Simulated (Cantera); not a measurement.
Standard-state values (1 bar) from the NASA 1993 polynomials, evaluated with Cantera. Values are per mole of reaction as written; species without (g) are pure solids or liquids, kept so even where they would boil at 1 bar.

N2(g) + 2 TiO2 ⇌ 2 Ti + 2 NO2(g), with ΔH° = 1957.9 kJ and ΔS° = 249.5 J/K at 300 K.

How far is the shortcut ΔG° ≈ ΔH°(300 K) − T·ΔS°(300 K) from the full temperature-dependent value at 1625, 1725, 1825, 1925, 2025, 2125, 2225, 2325, 2425, 2525, 2625 K?


```csv
T (K),shortcut (kJ),full (kJ),difference (kJ),difference in log10 K,condensed phases
1625,1552.5,1574.8,-22.3,0.72,"TiO2(rutile), Ti(β)"
1725,1527.6,1552.0,-24.4,0.74,"TiO2(rutile), Ti(β)"
1825,1502.6,1529.2,-26.6,0.76,"TiO2(rutile), Ti(β)"
1925,1477.7,1506.4,-28.7,0.78,"TiO2(rutile), Ti(β)"
2025,1452.7,1482.3,-29.6,0.76,"TiO2(rutile), Ti(l)"
2125,1427.8,1457.9,-30.1,0.74,"TiO2(rutile), Ti(l)"
2225,1402.8,1439.5,-36.7,0.86,"TiO2(l), Ti(l)"
2325,1377.9,1421.5,-43.6,0.98,"TiO2(l), Ti(l)"
2425,1352.9,1403.6,-50.6,1.09,"TiO2(l), Ti(l)"
2525,1328.0,1385.8,-57.8,1.20,"TiO2(l), Ti(l)"
2625,1303.0,1368.1,-65.0,1.29,"TiO2(l), Ti(l)"
```
The shortcut ignores heat capacities and the phase changes listed.
